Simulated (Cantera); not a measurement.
Input (Python, Cantera) and output of one run.

```python
import numpy as np
import cantera as ct

gas_names = """
    AL ALF ALF2 ALF3 ALH AL2 AL2F6 F F2 H HF H2 H2F2 H3F3 H4F4 H5F5 H6F6 H7F7
""".split()
cond_names = """
    AL(cr) AL(L) ALF3(a) ALF3(b) ALF3(L)
""".split()


def load(file, names, dense=False):
    # The tables refer to 1 bar. Condensed volumes are neglected.
    table = {s.name: s for s in ct.Species.list_from_file(file)}
    out = []
    for n in names:
        d = dict(table[n].input_data)
        d["thermo"] = dict(d["thermo"], **{"reference-pressure": 1e5})
        if dense:
            d["equation-of-state"] = {"model": "constant-volume", "density": "1e6 g/cm^3"}
        out.append(ct.Species.from_dict(d))
    return out


gas = ct.Solution(thermo="ideal-gas", species=load("nasa_gas.yaml", gas_names))
cond = {s.name: ct.Solution(thermo="fixed-stoichiometry", species=[s], name=s.name)
        for s in load("nasa_condensed.yaml", cond_names, dense=True)}
atoms = {
    'Al': {'AL': 1},
    'HF': {'H': 1, 'F': 1},
    'H2': {'H': 2},
}
top_T = {}  # K; cautious upper limits of use, not melting points


def equilibrate(T, P, feed):
    n = {}
    for name, mol in feed.items():
        for a, k in atoms[name].items():
            n[a] = n.get(a, 0.0) + k * mol
    gas.TPX = T, P, n
    mass = sum(n.values()) * gas.mean_molecular_weight
    gas.equilibrate("TP")
    valid = [c for c in cond.values() if c.min_temp <= T <= top_T.get(c.name, c.max_temp)]
    mix = ct.Mixture([(gas, mass / gas.mean_molecular_weight)] + [(c, 0.0) for c in valid])
    mix.T, mix.P = T, P
    mix.equilibrate("TP", solver="vcs", rtol=1e-11, max_steps=5000)
    return mix


results = []
T = 1225  # K
P = 133.322  # Pa
for m in [0.46, 1.7, 2.9, 4.2, 5.4, 6.6, 7.8, 9.1]:
    feed = {'Al': 1, 'HF': 1.3, 'H2': m}  # mol
    mix = equilibrate(T, P, feed)
    results.append((T, P, feed, dict(zip(mix.species_names, mix.species_moles))))

top = {s: max(r[3][s] / sum(r[3][g] for g in gas_names) for r in results) for s in gas_names}
cols = sorted((s for s in top if top[s] > 1e-05), key=lambda s: -top[s])[:9]
seen = [c for c in cond_names if any(r[3].get(c, 0) > 1e-12 for r in results)]
print("log10 of partial pressures in bar; condensed amounts in mol")
print(f"{'n(H2)':>10s}" + "".join(f"{s[:9]:>10s}" for s in cols + seen))
for T, P, feed, n in results:
    ng = sum(n[g] for g in gas_names)
    print(f"{feed['H2']:10.4g}" + "".join(f"{np.log10(max(n[s] / ng * P / 1e5, 1e-99)):10.3f}" for s in cols)
          + "".join(f"{n.get(c, 0):10.4g}" for c in seen))
```

Result:

```
log10 of partial pressures in bar; condensed amounts in mol
     n(H2)        H2       ALF      ALF3      ALF2        HF     AL2F6
      0.46    -3.154    -3.280    -4.084    -4.613    -6.552    -7.230
       1.7    -3.029    -3.481    -4.286    -4.814    -6.490    -7.633
       2.9    -2.983    -3.613    -4.419    -4.947    -6.467    -7.899
       4.2    -2.957    -3.722    -4.529    -5.056    -6.454    -8.119
       5.4    -2.942    -3.803    -4.610    -5.138    -6.447    -8.282
       6.6    -2.931    -3.872    -4.679    -5.206    -6.442    -8.419
       7.8    -2.924    -3.930    -4.739    -5.265    -6.439    -8.538
       9.1    -2.918    -3.986    -4.795    -5.322    -6.436    -8.652
```

Equilibrium computed with Cantera from the NASA thermochemical tables; the gas is ideal and each condensed phase is pure. The tables' values for AlF2 are old estimates; treat these amounts as uncertain.
